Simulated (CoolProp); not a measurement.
Vapour-liquid equilibrium of R125 (1) + CF3OCH3 (HFE-143m) (2) at 256.3 K; x and y are mole fractions of (1).

Computed with CoolProp (multi-fluid Helmholtz-energy mixture model, Lemmon 2005 and Akasaka 2012; pair parameters Bell 2016).

```csv
x,"bubble pressure, mixture model (kPa)","bubble pressure, Raoult's law (kPa)","y, mixture model","y, Raoult's law"
0.05,145.3,147.0,?,0.129
0.2,?,183.6,0.386,0.413
0.35,?,220.2,0.580,0.602
0.5,250.9,256.8,0.721,0.738
0.65,?,293.4,0.829,0.839
0.8,326.9,330.1,?,0.918
0.95,365.7,366.7,0.980,0.982
```

Task: What belongs in the gaps?

Result: 
- 0.05, y, mixture model: 0.115
- 0.2, bubble pressure, mixture model (kPa): 178.7
- 0.35, bubble pressure, mixture model (kPa): 214.1
- 0.65, bubble pressure, mixture model (kPa): 288.6
- 0.8, y, mixture model: 0.912

The largest gap from Raoult's law is -2.8 % in bubble pressure, at x = 0.35. No azeotrope shows between x = 0.05 and 0.95.

The pair parameters rest on a limited set of measurements; away from them the model extrapolates.
